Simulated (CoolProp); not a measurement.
A single-stage vapour-compression cycle with the fluid: evaporating at 290.15 K (dew point), condensing at 312.15 K (bubble point), superheat 8 K, subcooling 2 K, compressor efficiency 0.9, no pressure losses. The same conditions are run with several fluids, on thermodynamics alone (safety and materials aside).

Model: reference Helmholtz-energy equation of state of each fluid (isopentane: Lemmon 2006; isohexane: Lemmon 2006; propyne: Polt 1992; dimethyl ether: Wu 2011; diethyl ether: Thol 2014; R113: Marx 1992), in CoolProp. The equations of Platzer and Polt are older, rougher fits.

```
fluid           cooling COP  pressure ratio  discharge temperature (K)  refrigerating effect (kJ/kg)  volumetric capacity (kJ/m³)
--------------  -----------  --------------  -------------------------  ----------------------------  ---------------------------
isopentane             11.1            2.14                      316.9                           319                          657
isohexane              11.2            2.44                      316.0                           321                          227
propyne                10.9            1.87                      329.4                           443                         3590
dimethyl ether         10.9            1.86                      327.2                           376                         3580
diethyl ether          11.2            2.28                      318.3                           340                          543
R113                   11.2            2.33                      318.3                           141                          350
```
